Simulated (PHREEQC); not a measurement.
A made-up water analysis in mg/L, 20 °C, pH 7.28, pe 2: Na 108; K 0.759; Ca 54.3; Mg 8.53; Cl 48.8; S(6) as SO4 194; Alkalinity as HCO3 180; Zn 9.62; Ba 0.248; Br 0.138.

Valence states are taken as typed.

Equilibrium calculation in PHREEQC: ion-association model, wateq4f.dat.

The ionic strength comes out as 0.0111 mol/kgw. What activity coefficients do Br-, Cl-, NaSO4-, K+, Ba+2 get?

Br- 0.90, Cl- 0.90, NaSO4- 0.90, K+ 0.90, Ba+2 0.66.

No solid was allowed to form. Saturation is exceeded, for instance for Barite, ZnCO3:H2O; the values hold only as long as no solid forms. Complexes and solids missing from the database can't appear. The database's zinc carbonate complexes are estimates, stronger than later reviews accept.
